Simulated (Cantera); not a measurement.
A closed system holds: 1 mol SiC, 0.065 mol CO2, a varied amount of H2, equilibrated at 0.0100 bar.

These are equilibrium values from Cantera (NASA tables, ideal gas, pure condensed phases), not measurements of a reactor. Candidate condensed phases: C, C6H6, C7H8, C8H18, H2O, Si, SiC, SiO2; 123 gas species. Mutual solubility and eutectic melting of coexisting phases are not modelled. The tables hold silica as quartz up to 1696 K and as liquid above; real silica turns to tridymite and cristobalite and melts near 1996 K. Kinetics and transport are ignored.

Stable condensed phases, one row left out:

```
T in K \ n(H2) in mol
         6.8 8.4  11  13  16  20  25  32  40  49  61  77  96
   1748    A   A   A   A   A   A   A   A   A   A   A   A   A
   1698    A   A   A   A   A   A   A   A   A   A   A   A   A
   1648    A   A   A   A   A   A   A   A   A   A   A   A   A
   1598    A   A   A   A   A   A   A   A   A   A   A   A   A
   1548    A   A   A   A   A   A   A   A   A   A   A   A   A
   1498    A   A   A   A   A   A   A   A   A   A   A   A   A
   1448    A   A   A   A   A   A   A   A   A   A   A   A   A
   1398    B   B   B   B   B   A   A   A   A   A   A   A   A
   1298    B   B   B   B   B   B   B   B   B   B   B   B   B
```

A: SiC; B: SiC + SiO2.

Problem. Give the row for 1348 K.

Solution. 6.8: SiC + SiO2; 8.4: SiC + SiO2; 11: SiC + SiO2; 13: SiC + SiO2; 16: SiC + SiO2; 20: SiC + SiO2; 25: SiC + SiO2; 32: SiC + SiO2; 40: SiC + SiO2; 49: SiC + SiO2; 61: SiC; 77: SiC; 96: SiC.
